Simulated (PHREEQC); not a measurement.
Part of a PHREEQC output (ion-association model, phreeqc.dat) (species under 1e-09 mol/kgw left out):

```
Initial solution 1.

-----------------------------Solution composition------------------------------

	Elements           Molality       Moles

	Br                1.900e-02   1.900e-02
	K                 1.900e-02   1.900e-02
	N(5)              4.800e-04   4.800e-04
	Pb                2.400e-04   2.400e-04

----------------------------Description of solution----------------------------

                                       pH  =   5.887      Charge balance
                                       pe  =   4.000
    Specific Conductance (µS/cm,  25°C)  = 2621
                        Density (g/cm³)  =   1.00093
                               Volume (L)  =   1.00141
                        Activity of water  =   0.999
                 Ionic strength (mol/kgw)  =   1.953e-02
                       Mass of water (kg)  =   1.000e+00
                 Total alkalinity (eq/kg)  =   1.272e-15
                       Temperature (°C)  =  25.00
                           Pressure (atm)  = 50.00
                  Electrical balance (eq)  =   2.948e-14
 Percent error, 100*(Cat-|An|)/(Cat+|An|)  =   0.00
                               Iterations  =   5
                                  Total H  = 1.110124e+02
                                  Total O  = 5.550766e+01

----------------------------Distribution of species----------------------------

                                               Log       Log       Log    mole V
   Species          Molality    Activity  Molality  Activity     Gamma  cm³/mol

   H+              1.457e-06   1.298e-06    -5.836    -5.887    -0.050      0.00
   OH-             9.375e-09   8.142e-09    -8.028    -8.089    -0.061     -3.81
   H2O             5.551e+01   9.993e-01     1.744    -0.000     0.000     18.03
Br            1.900e-02
   Br-             1.891e-02   1.637e-02    -1.723    -1.786    -0.062     24.75
   PbBr+           9.368e-05   8.171e-05    -4.028    -4.088    -0.059     (0)
   PbBr2           6.545e-07   6.574e-07    -6.184    -6.182     0.002     (0)
K             1.900e-02
   K+              1.900e-02   1.651e-02    -1.721    -1.782    -0.061      9.26
N(5)          4.800e-04
   NO3-            4.794e-04   4.151e-04    -3.319    -3.382    -0.062     29.53
   PbNO3+          6.025e-07   5.254e-07    -6.220    -6.279    -0.059     (0)
Pb            2.400e-04
   Pb+2            1.436e-04   8.309e-05    -3.843    -4.080    -0.238    -14.85
   PbBr+           9.368e-05   8.171e-05    -4.028    -4.088    -0.059     (0)
   PbOH+           1.439e-06   1.255e-06    -5.842    -5.901    -0.059     (0)
   PbBr2           6.545e-07   6.574e-07    -6.184    -6.182     0.002     (0)
   PbNO3+          6.025e-07   5.254e-07    -6.220    -6.279    -0.059     (0)
   Pb2OH+3         7.764e-09   2.267e-09    -8.110    -8.645    -0.535     (0)

------------------------------Saturation indices-------------------------------

  Phase               SI** log IAP   log K(298 K,  50 atm)

  H2(g)           -19.82    -22.95   -3.13  H2
  H2O(g)           -1.49     -0.00    1.49  H2O
  O2(g)           -43.61    -46.53   -2.92  O2
  Pb(OH)2          -0.44      7.69    8.13  Pb(OH)2

**For a gas, SI = log10(fugacity). Fugacity = pressure * phi / 1 atm.
  For ideal gases, phi = 1.
```

Problem. What share of the Pb does its main species hold, and what mean charge does dissolved Pb carry?

Solution. Pb+2 holds 60 % of the Pb; over all its species the charge per Pb is 1.60.

No solid was allowed to form. Complexes and solids missing from the database can't appear. Under pressure, the constants of complexes without a molar volume in the database are unreliable. Rows of some solids may be left out of the saturation table. The pe isn't typed and stays at its default of 4, so the indices of metals, sulfur and redox gases mean little. Solids without a molar volume get a wrong pressure term in the table.
